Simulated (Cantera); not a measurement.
Cantera with NASA thermochemical tables; ideal gases at 1 bar, condensed phases pure. Values are per mole of reaction as written; species without (g) are pure solids or liquids, kept so even where they would boil at 1 bar.

N₂(g) + 2 CrN + 6 H₂O(g) ⇌ 4 NH₃(g) + 2 CrO₃(g)

```tsv
T (K)	ΔH° (kJ)	ΔS° (J/K)	ΔG° (kJ)	log10 K
300	915.9	-96.0	944.7	-164.48
625	902.0	-129.9	983.2	-82.17
725	900.4	-132.3	996.3	-71.78
825	[?]	[?]	[?]	[?]
925	898.7	-134.5	1023.0	-57.77
1025	898.2	-135.0	1036.5	-52.82
1125	[?]	[?]	[?]	[?]
1225	897.4	-135.6	1063.6	-45.35
1325	[?]	[?]	[?]	[?]
1425	[?]	[?]	[?]	[?]
```

Task: Complete the blanks.

Result: 
- 825, ΔH° (kJ): 899.4
- 825, ΔS° (J/K): -133.7
- 825, ΔG° (kJ): 1009.6
- 825, log10 K: -63.92
- 1125, ΔH° (kJ): 897.8
- 1125, ΔS° (J/K): -135.3
- 1125, ΔG° (kJ): 1050.0
- 1125, log10 K: -48.75
- 1325, ΔH° (kJ): 897.0
- 1325, ΔS° (J/K): -136.0
- 1325, ΔG° (kJ): 1077.2
- 1325, log10 K: -42.46
- 1425, ΔH° (kJ): 896.5
- 1425, ΔS° (J/K): -136.3
- 1425, ΔG° (kJ): 1090.8
- 1425, log10 K: -39.98
